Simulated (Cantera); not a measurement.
Equilibrium for nitride etching: TiN + H2O + H2

Input: 1 mol TiN, 0.83 mol H2O, 64 mol H2, held at 1800 K.

Cantera equilibrium calculation (NASA polynomials, part measured and part estimated; ideal gas, pure solids and liquids). Candidate condensed phases: H2O, Ti, TiN, TiO, TiO2, Ti2O3, Ti3O5, Ti4O7; 27 gas species. Mutual solubility and eutectic melting of coexisting phases are not modelled. TiN, TiO: taken at fixed stoichiometry. Condensed phases not in the tables: solid solutions among these carbides, nitrides and lower oxides. Equilibrium is a limit: real reactors are often held back by kinetics, nucleation or transport.

```
P (Pa)  log p H2  log p H  log p N2  log p Ti  n TiN(s)  n TiO(s)  n Ti2O3(s)
------  --------  -------  --------  --------  --------  --------  ----------
1          -5.05    -5.97     -7.14     -7.61   0.00171     0.710           0
6.80       -4.19    -5.54     -6.37     -8.00     0.161     0.812           0
46         -3.35    -5.12     -5.54     -8.42     0.171     0.826           0
320        -2.50    -4.70     -4.70     -8.84     0.175     0.825           0
2200       -1.66    -4.28     -4.03     -9.17     0.453         0       0.274
15000      -0.83    -3.86     -3.20     -9.58     0.458         0       0.271
100000      0.00    -3.45     -2.39     -9.99     0.468         0       0.266
```
log p: log10 of the partial pressure in bar; n: condensed amount in mol.

From 1.00 Pa to 320 Pa the condensed part is TiN(s) + TiO(s). From 2200 Pa to 100000 Pa the condensed part is TiN(s) + Ti2O3(s).
